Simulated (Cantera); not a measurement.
## Premixed flame

A freely propagating, adiabatic, planar premixed flame of 5.13 % C₂H₆, 20.0 % O₂, 74.9 % N₂, equivalence ratio 0.90, unburnt at 523 K and 0.510 bar; mixture-averaged transport, grid criteria slope 0.08 and curve 0.16, no radiation.

Detailed kinetics in Cantera: GRI-Mech 3.0 (53 species, 325 reactions). Burning velocities carry a grid error of a few per cent, more on coarse grids.

```json
[
 {"z (mm)": "-1.73", "T (K)": "523", "u (m/s)": "1.14", "x C₂H₆": "0.0513", "x O₂": "0.199", "x H₂O₂": "3.53e-8", "x C₂H₄": "2.41e-7", "x C₂H₂": "1.15e-8", "x NO": "<1e-8"},
 {"z (mm)": "-1.15", "T (K)": "525", "u (m/s)": "1.15", "x C₂H₆": "0.0512", "x O₂": "0.199", "x H₂O₂": "4.34e-7", "x C₂H₄": "4.00e-6", "x C₂H₂": "1.84e-7", "x NO": "<1e-8"},
 {"z (mm)": "-0.863", "T (K)": "530", "u (m/s)": "1.16", "x C₂H₆": "0.0510", "x O₂": "0.198", "x H₂O₂": "1.87e-6", "x C₂H₄": "2.09e-5", "x C₂H₂": "9.44e-7", "x NO": "<1e-8"},
 {"z (mm)": "-0.575", "T (K)": "571", "u (m/s)": "1.26", "x C₂H₆": "0.0501", "x O₂": "0.194", "x H₂O₂": "1.20e-5", "x C₂H₄": "0.000227", "x C₂H₂": "9.96e-6", "x NO": "5.61e-8"},
 {"z (mm)": "-0.288", "T (K)": "901", "u (m/s)": "2.03", "x C₂H₆": "0.0382", "x O₂": "0.165", "x H₂O₂": "4.34e-5", "x C₂H₄": "0.00264", "x C₂H₂": "0.000144", "x NO": "8.91e-7"},
 {"z (mm)": "-0.144", "T (K)": "1300", "u (m/s)": "2.99", "x C₂H₆": "0.0181", "x O₂": "0.126", "x H₂O₂": "3.04e-5", "x C₂H₄": "0.00468", "x C₂H₂": "0.000418", "x NO": "2.46e-6"},
 {"z (mm)": "0", "T (K)": "1685", "u (m/s)": "3.94", "x C₂H₆": "0.00151", "x O₂": "0.0806", "x H₂O₂": "2.02e-6", "x C₂H₄": "0.00243", "x C₂H₂": "0.000678", "x NO": "5.27e-6"},
 {"z (mm)": "0.144", "T (K)": "1833", "u (m/s)": "4.29", "x C₂H₆": "7.39e-6", "x O₂": "0.0540", "x H₂O₂": "2.82e-7", "x C₂H₄": "0.000151", "x C₂H₂": "0.000126", "x NO": "8.97e-6"},
 {"z (mm)": "0.288", "T (K)": "1870", "u (m/s)": "4.37", "x C₂H₆": "<1e-8", "x O₂": "0.0439", "x H₂O₂": "2.17e-7", "x C₂H₄": "3.08e-6", "x C₂H₂": "4.53e-6", "x NO": "1.16e-5"},
 {"z (mm)": "0.575", "T (K)": "1911", "u (m/s)": "4.44", "x C₂H₆": "<1e-8", "x O₂": "0.0377", "x H₂O₂": "1.94e-7", "x C₂H₄": "<1e-8", "x C₂H₂": "<1e-8", "x NO": "1.47e-5"},
 {"z (mm)": "1.15", "T (K)": "1966", "u (m/s)": "4.54", "x C₂H₆": "<1e-8", "x O₂": "0.0344", "x H₂O₂": "1.58e-7", "x C₂H₄": "<1e-8", "x C₂H₂": "<1e-8", "x NO": "1.94e-5"},
 {"z (mm)": "2.30", "T (K)": "2037", "u (m/s)": "4.68", "x C₂H₆": "<1e-8", "x O₂": "0.0320", "x H₂O₂": "1.20e-7", "x C₂H₄": "<1e-8", "x C₂H₂": "<1e-8", "x NO": "2.81e-5"},
 {"z (mm)": "4.60", "T (K)": "2117", "u (m/s)": "4.84", "x C₂H₆": "<1e-8", "x O₂": "0.0294", "x H₂O₂": "8.82e-8", "x C₂H₄": "<1e-8", "x C₂H₂": "<1e-8", "x NO": "4.50e-5"}
]
```
x: mole fraction of selected species; z is measured from the peak of heat release.

The laminar burning velocity is 114 cm/s. The thermal thickness is 0.575 mm. The peak x(H₂O₂) is 4.42e-5, the peak x(C₂H₄) comes out as 0.00475 and the peak x(C₂H₂) is 0.000700. The grid points comes out as 154.
